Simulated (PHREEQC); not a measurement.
Part of a PHREEQC output (ion-association model, phreeqc.dat) (species under 1e-09 mol/kgw left out):

```
Initial solution 1.

-----------------------------Solution composition------------------------------

	Elements           Molality       Moles

	Cl                4.600e-03   4.600e-03
	Mg                6.600e-04   6.600e-04
	Na                5.400e-04   5.400e-04
	S(6)              9.300e-04   9.300e-04
	Sr                2.300e-03   2.300e-03

----------------------------Description of solution----------------------------

                                       pH  =   7.058      Charge balance
                                       pe  =   4.000
    Specific Conductance (µS/cm,  20°C)  = 656
                        Density (g/cm³)  =   0.99864
                               Volume (L)  =   1.00185
                        Activity of water  =   1.000
                 Ionic strength (mol/kgw)  =   9.630e-03
                       Mass of water (kg)  =   1.000e+00
                 Total alkalinity (eq/kg)  =   6.504e-18
                       Temperature (°C)  =  20.00
                  Electrical balance (eq)  =  -3.720e-11
 Percent error, 100*(Cat-|An|)/(Cat+|An|)  =  -0.00
                               Iterations  =   3
                                  Total H  = 1.110124e+02
                                  Total O  = 5.550994e+01

----------------------------Distribution of species----------------------------

                                               Log       Log       Log    mole V
   Species          Molality    Activity  Molality  Activity     Gamma  cm³/mol

   H+              9.554e-08   8.744e-08    -7.020    -7.058    -0.038      0.00
   OH-             8.675e-08   7.828e-08    -7.062    -7.106    -0.045     -4.26
   H2O             5.551e+01   9.998e-01     1.744    -0.000     0.000     18.05
Cl            4.600e-03
   Cl-             4.600e-03   4.154e-03    -2.337    -2.382    -0.044     17.97
Mg            6.600e-04
   Mg+2            6.165e-04   4.199e-04    -3.210    -3.377    -0.167    -21.44
   MgSO4           4.351e-05   4.361e-05    -4.361    -4.360     0.001      5.63
   MgOH+           1.211e-08   1.101e-08    -7.917    -7.958    -0.041     (0)
Na            5.400e-04
   Na+             5.387e-04   4.878e-04    -3.269    -3.312    -0.043     -1.66
   NaSO4-          1.318e-06   1.195e-06    -5.880    -5.922    -0.042     14.43
S(6)          9.300e-04
   SO4-2           7.493e-04   5.050e-04    -3.125    -3.297    -0.171     14.04
   SrSO4           1.358e-04   1.361e-04    -3.867    -3.866     0.001     24.04
   MgSO4           4.351e-05   4.361e-05    -4.361    -4.360     0.001      5.63
   NaSO4-          1.318e-06   1.195e-06    -5.880    -5.922    -0.042     14.43
   HSO4-           4.267e-09   3.858e-09    -8.370    -8.414    -0.044     39.97
Sr            2.300e-03
   Sr+2            2.164e-03   1.468e-03    -2.665    -2.833    -0.169    -17.48
   SrSO4           1.358e-04   1.361e-04    -3.867    -3.866     0.001     24.04

------------------------------Saturation indices-------------------------------

  Phase               SI** log IAP   log K(293 K,   1 atm)

  Celestite         0.50     -6.13   -6.63  SrSO4
  H2(g)           -22.16    -25.24   -3.09  H2
  H2O(g)           -1.63     -0.00    1.63  H2O
  Halite           -7.26     -5.69    1.57  NaCl
  O2(g)           -40.68    -43.53   -2.85  O2

**For a gas, SI = log10(fugacity). Fugacity = pressure * phi / 1 atm.
  For ideal gases, phi = 1.
```

**Question.** What share of the Sr does its main species hold, and what mean charge does dissolved Sr carry?

**Answer.** Sr+2 holds 94 % of the Sr; over all its species the charge per Sr is 1.88.

Precipitation was switched off in this run. Saturation is exceeded, for instance for Celestite; the values hold only as long as no solid forms. Complexes and solids missing from the database can't appear. Rows of some solids may be left out of the saturation table. The pe isn't typed and stays at its default of 4, so the indices of metals, sulfur and redox gases mean little.
